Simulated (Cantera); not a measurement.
Input: 1 mol Ti(NMe₂)₄, 0.29 mol H₂O, 46 mol H₂, held at 1000 Pa.

Method: chemical equilibrium by Gibbs-energy minimisation in Cantera with the NASA 1993 tables (ideal gas, pure condensed phases). Candidate condensed phases: C, C₆H₆, C₇H₈, C₈H₁₈, H₂O, Ti, TiC, TiN, TiO, TiO₂, Ti₂O₃, Ti₃O₅, Ti₄O₇; 139 gas species. The feed counts by its element totals alone. TiC: taken at fixed stoichiometry. Rates play no part. All values below are at 1750 °C.

Base state: H₂ 0.942, N₂ 0.0312, H 0.0184, CO 0.00474, HCN 0.00277, C₂H₂ (acetylene) 0.000841, HNC 0.000164 (mole fractions); condensed: C(graphite) + TiC(s).

### Question
What changes in the equilibrium state with this change: H₂O from 0.29 to 0.97 mol?

### Answer
```tsv
species	before	after
H₂	0.942	0.932
N₂	0.0312	0.0306
H	0.0184	0.0183
CO	0.00474	0.0155
HCN	0.00277	0.00272
HNC	0.000164	0.000161
C₂H₂ (acetylene)	0.000841	0.000832
C(graphite), mol	6.43	5.75
TiC(s), mol	1.000	1.000
```
